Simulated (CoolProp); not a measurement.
A single-stage vapour-compression cycle with the fluid: evaporating at 273.15 K (dew point), condensing at 300.15 K (bubble point), superheat 2 K, subcooling 5 K, compressor efficiency 0.7, no pressure losses. The same conditions are run with several fluids, on thermodynamics alone (safety and materials aside).

Computed with CoolProp (reference Helmholtz-energy equation of state of each fluid (isobutane: Bücker 2006; CH3F (R41): Lemmon 2006; sulfur dioxide: Gao 2016; R1234ze(E): Thol 2016; cis-2-butene: Lemmon 2005; R1123: Akasaka 2020)).

### Question
Rank isobutane, CH3F (R41), sulfur dioxide, R1234ze(E), cis-2-butene, R1123 by cooling COP, highest first.

### Answer
cis-2-butene (6.67), isobutane (6.55), sulfur dioxide (6.51), R1234ze(E) (6.47), R1123 (5.93), CH3F (R41) (5.50)

```csv
fluid,pressure ratio,discharge temperature (K),refrigerating effect (kJ/kg),volumetric capacity (kJ/m³)
isobutane,2.37,307.7,306,1290
CH3F (R41),1.96,330.3,277,11500
sulfur dioxide,2.70,361.7,352,1590
R1234ze(E),2.44,308.4,156,1810
cis-2-butene,2.60,316.9,372,831
R1123,2.05,315.3,140,6660
```
